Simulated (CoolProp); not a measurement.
The fluid at 293.15 K and 14.8 MPa flows at 20 m/s in a round tube of 6 mm bore and 15 µm roughness, fully developed (64/Re and Nu = 3.66 if laminar; Colebrook and Gnielinski if turbulent). The same conditions are run with several fluids, on thermodynamics alone (safety and materials aside).

Model: reference Helmholtz-energy equation of state of each fluid (R1234yf: Lemmon 2022; n-decane: Lemmon 2006; ethanol: Schroeder 2014; R22: Kamei 1995; ethane: Bücker 2006), in CoolProp.

```csv
fluid,Reynolds number,Darcy friction factor,pressure drop (Pa/m),heat-transfer coefficient (W/(m² K)),mass flow (kg/h)
R1234yf,685000,0.0251,988000,48600,2400
n-decane,…,0.0266,…,20500,1510
ethanol,…,0.0268,…,23700,1630
R22,909000,0.0250,1060000,…,…
ethane,…,0.0251,347000,…,846
```

Problem. What belongs in the gaps?

Solution. 
- n-decane, Reynolds number: 82300
- n-decane, pressure drop (Pa/m): 658000
- ethanol, Reynolds number: 74100
- ethanol, pressure drop (Pa/m): 716000
- R22, heat-transfer coefficient (W/(m² K)): 63900
- R22, mass flow (kg/h): 2590
- ethane, Reynolds number: 775000
- ethane, heat-transfer coefficient (W/(m² K)): 55500

Transport values come from each fluid's own correlations; those of R1234yf, R22 are estimates that may be off by 10 % or more.
